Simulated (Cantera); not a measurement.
Standard-state values (1 bar) from the NASA 1993 polynomials, evaluated with Cantera. Values are per mole of reaction as written; species without (g) are pure solids or liquids, kept so even where they would boil at 1 bar. NbO: taken at fixed stoichiometry.

N(g) + 2 NbO2(g) = NO2(g) + 2 NbO

```tsv
T (K)	ΔH° (kJ)	ΔS° (J/K)	ΔG° (kJ)	log10 K
1025	-865.4	-347.4	-509.3	25.95
1125	___	___	___	___
1225	___	___	___	___
1325	-857.2	-340.5	-406.1	16.01
1425	-854.1	-338.2	-372.2	13.64
```

### Question
Fill in the missing entries.

### Answer

- 1125, ΔH° (kJ): -862.9
- 1125, ΔS° (J/K): -345.1
- 1125, ΔG° (kJ): -474.7
- 1125, log10 K: 22.04
- 1225, ΔH° (kJ): -860.1
- 1225, ΔS° (J/K): -342.8
- 1225, ΔG° (kJ): -440.3
- 1225, log10 K: 18.77
